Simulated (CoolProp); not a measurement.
The fluid at 298.15 K and 0.27 MPa expands adiabatically to 0.0416 MPa with isentropic efficiency 0.85. The same conditions are run with several fluids, on thermodynamics alone (safety and materials aside).

Computed with CoolProp (reference Helmholtz-energy equation of state of each fluid (CHF3 (R23): Penoncello 2003; R404A: Lemmon 2003; nitrous oxide: Lemmon 2006; R143a: Lemmon and Jacobsen 2000; C2F6 (R116): Lemmon 2006)). Blends and air are pseudo-pure fits.

| fluid | work (kJ/kg) | final temperature (K) | final density (kg/m³) |
|---|---|---|---|
| CHF3 (R23) | 47.3 | (withheld) | 1.56 |
| R404A | (withheld) | 250.9 | 1.97 |
| nitrous oxide | 72.1 | 208.9 | 1.06 |
| R143a | 40.9 | (withheld) | 1.72 |
| C2F6 (R116) | 26.0 | 261.2 | 2.66 |

Problem. Complete the blanks.

Solution. 
- CHF3 (R23), final temperature (K): 225.8
- R404A, work (kJ/kg): 35.6
- R143a, final temperature (K): 247.4
